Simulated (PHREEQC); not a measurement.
# Hard or scaling water: speciation

Consider water at 20 °C with 0.00059 mol/kgw CaSO4, 0.26 mol/kgw Na2SO4 and 0.0022 mol/kgw MgSO4. Closed to the air; pH follows from the charge balance.

Computed with PHREEQC (Pitzer model, pitzer.dat).

**Question.** Give the saturation index SI = log(IAP/K) of Thenardite (Na2SO4), Hexahydrite (MgSO4:6H2O), Epsomite (MgSO4:7H2O), before anything precipitates. Which could form?

**Answer.** Thenardite -2.30; Hexahydrite -3.64; Epsomite -3.31. All of them are undersaturated.
